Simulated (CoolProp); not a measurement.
The fluid at 293.15 K and 16.9 MPa (liquid) is heated at constant pressure to 390.4 K. The same conditions are run with several fluids, on thermodynamics alone (safety and materials aside).

Computed with CoolProp (reference Helmholtz-energy equation of state of each fluid (chlorine: Thol 2021; R22: Kamei 1995; CHF3 (R23): Penoncello 2003; R124: de Vries 1995; R245fa: Akasaka 2015)).

Rank chlorine, R22, CHF3 (R23), R124, R245fa by heat (kJ/kg), highest first.

CHF3 (R23) (157), R245fa (132), R22 (120), R124 (111), chlorine (96.4)

```csv
fluid,final phase,final density (kg/m³)
chlorine,liquid,1150
R22,supercritical,941
CHF3 (R23),supercritical,551
R124,liquid,1160
R245fa,liquid,1160
```
